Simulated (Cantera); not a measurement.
# FeS + SO3 + N2 (roasting and sulfation)

Feed: 1 mol FeS, a varied amount of SO3, 0.59 mol N2, held at 0.0320 bar.

These are equilibrium values from Cantera (NASA tables, ideal gas, pure condensed phases), not measurements of a reactor. Candidate condensed phases: Fe, FeO, FeS, FeSO4, FeS2, Fe2O3, Fe2(SO4)3, Fe3O4, S; 19 gas species. Metal and sulfide melt together well below either melting point, which pure phases cannot show. Mutual solubility and eutectic melting of coexisting phases are not modelled. The tables' stoichiometric FeO is somewhat more stable than real wüstite, so its field is too wide. FeO, FeS: taken at fixed stoichiometry. Kinetics and transport are ignored.

Stable condensed phases:

```
T in K \ n(SO3) in mol
         0.49  0.6 0.73 0.89  1.1  1.3  1.6    2  2.4    3
   1450     A    A    A    A    B    B    B    B    B    C
   1400     A    A    A    A    A    B    B    B    B    C
   1350     A    A    A    A    A    A    B    B    B    D
   1300     A    A    A    A    A    A    A    C    D    D
   1250     E    E    E    E    E    E    E    E    D    D
   1200     E    E    E    E    E    E    E    E    D    D
   1150     E    E    E    E    E    E    E    E    D    D
   1100     E    E    E    E    E    E    E    E    D    D
   1050     E    E    E    E    E    E    E    E    E    D
   1000     E    E    E    E    E    E    E    E    E    D
    950     E    E    E    E    E    E    E    E    E    D
    900     E    E    E    E    E    E    E    E    E    D
```

A: FeO + FeS; B: FeO; C: FeO + Fe3O4; D: Fe3O4; E: FeS + Fe3O4.
